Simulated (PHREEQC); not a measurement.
Part of a PHREEQC output (Pitzer model, pitzer.dat) (species under 1e-09 mol/kgw left out):

```
Initial solution 1.

-----------------------------Solution composition------------------------------

	Elements           Molality       Moles

	C(4)              9.300e-02   9.300e-02
	Mg                5.500e-01   5.500e-01
	Na                9.300e-02   9.300e-02
	S(6)              5.500e-01   5.500e-01

----------------------------Description of solution----------------------------

                                       pH  =   7.387      Charge balance
                                       pe  =   4.000
    Specific Conductance (µS/cm,   8°C)  = 27584
                        Density (g/cm³)  =   1.07104
                               Volume (L)  =   1.00272
                        Activity of water  =   0.987
                 Ionic strength (mol/kgw)  =   2.291e+00
                       Mass of water (kg)  =   1.000e+00
                 Total alkalinity (eq/kg)  =   9.300e-02
                       Total CO2 (mol/kg)  =   9.300e-02
                       Temperature (°C)  =   7.60
                  Electrical balance (eq)  =   2.231e-09
 Percent error, 100*(Cat-|An|)/(Cat+|An|)  =   0.00
                               Iterations  =  17
                         Gamma iterations  =   5
                      Osmotic coefficient  =   0.57094
                         Density of water  =   0.99987
                                  Total H  = 1.110990e+02
                                  Total O  = 5.798198e+01

----------------------------Distribution of species----------------------------

                                                    MacInnes  MacInnes
                                MacInnes       Log       Log       Log    mole V
   Species          Molality    Activity  Molality  Activity     Gamma  cm³/mol

   OH-             2.189e-07   5.707e-08    -6.660    -7.244    -0.584     -1.55
   H+              6.710e-08   4.098e-08    -7.173    -7.387    -0.214      0.00
   H2O             5.551e+01   9.869e-01     1.744    -0.006     0.000     18.02
C(4)          9.300e-02
   HCO3-           8.653e-02   3.497e-02    -1.063    -1.456    -0.393     29.05
   CO2             3.234e-03   4.358e-03    -2.490    -2.361     0.130     33.52
   CO3-2           1.804e-03   2.523e-05    -2.744    -4.598    -1.854      0.93
   MgCO3           1.429e-03   1.429e-03    -2.845    -2.845     0.000    -17.07
Mg            5.500e-01
   Mg+2            5.486e-01   8.511e-02    -0.261    -1.070    -0.809    -19.10
   MgCO3           1.429e-03   1.429e-03    -2.845    -2.845     0.000    -17.07
   MgOH+           1.230e-06   6.342e-07    -5.910    -6.198    -0.288     (0)
Na            9.300e-02
   Na+             9.300e-02   6.016e-02    -1.032    -1.221    -0.189     -0.57
S(6)          5.500e-01
   SO4-2           5.500e-01   2.015e-02    -0.260    -1.696    -1.436     19.13
   HSO4-           8.048e-08   4.927e-08    -7.094    -7.307    -0.213     39.74

------------------------------Saturation indices-------------------------------

  Phase               SI** log IAP   log K(280 K,   1 atm)

  Brucite          -4.46    -15.56  -11.10  Mg(OH)2
  Burkeite        -14.54    -15.31   -0.77  Na6CO3(SO4)2
  CO2(g)           -1.13     -2.36   -1.23  CO2
  Epsomite         -0.82     -2.81   -1.99  MgSO4:7H2O
  H2O(g)           -1.99     -0.01    1.98  H2O
  Hexahydrite      -1.28     -2.80   -1.52  MgSO4:6H2O
  Kieserite        -2.76     -2.77   -0.01  MgSO4:H2O
  Leonhardite      -1.90     -2.79   -0.89  MgSO4:4H2O
  Magnesite         2.10     -5.67   -7.77  MgCO3
  Mirabilite       -2.09     -4.19   -2.10  Na2SO4:10H2O
  Nahcolite        -2.46    -13.21  -10.74  NaHCO3
  Natron           -6.27     -7.10   -0.82  Na2CO3:10H2O
  Pentahydrite     -1.51     -2.79   -1.28  MgSO4:5H2O
  Thenardite       -3.92     -4.14   -0.22  Na2SO4
  Trona            -8.87    -20.26  -11.38  Na3H(CO3)2:2H2O

**For a gas, SI = log10(fugacity). Fugacity = pressure * phi / 1 atm.
  For ideal gases, phi = 1.
```

### Question
What share of the C does its main species hold, and what mean charge does dissolved C carry?

### Answer
HCO3- holds 93 % of the C; over all its species the charge per C is -0.97.

Precipitation was switched off in this run. Saturation is exceeded, for instance for Magnesite (slow to form); the values hold only as long as no solid forms. In brines, pH and single-ion activities rest on the MacInnes convention. At this temperature some constants are extrapolated from 25 °C, and those without enthalpy data are left unchanged. Rows of some solids may be left out of the saturation table. The pe isn't typed and stays at its default of 4, so the indices of metals, sulfur and redox gases mean little. Solids whose constants lack an enthalpy keep their 25 °C log K in the table.
